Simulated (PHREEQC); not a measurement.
NaOH is added in steps, without added water, to 1 kg of water holding 0.19 mol HF, 0.18 mol NaF and 6e-06 mol H4SiO4, at 73 °C. Oxygen alone is held at its pressure in air (log pO2 = -0.68). No CO2 enters from the air. Solids allowed: SiO2(a). Others were left out.

Base run: PHREEQC, ion-association model, wateq4f.dat. Each further column changes one thing. The table gives pH.

```tsv
NaOH added (mol)	base	HF replaced by NH4HF2 at the same molality	diluted 10-fold with water	0.006 mol/kgw Na2CO3 added	no solid may form
0	3.40	3.85	3.51	3.47	3.40
0.02625	3.56	3.98	10.52	3.64	3.56
0.06563	3.82	4.20	11.30	3.91	3.82
0.09187	4.02	4.37	11.48	4.11	4.02
0.1181	4.24	4.57	11.60	4.35	4.24
0.1444	4.52	4.83	11.70	4.68	4.52
0.1837	5.49	5.73	11.81	7.24	5.49
0.21	10.86	7.21	11.86	10.86	10.86
```

Constants without temperature data keep their 25 °C values here. SiF6-2 is the database's only silicon fluoride. Solids allowed in the column '0.006 mol/kgw Na2CO3 added': SiO2(a), Nahcolite, Natron.
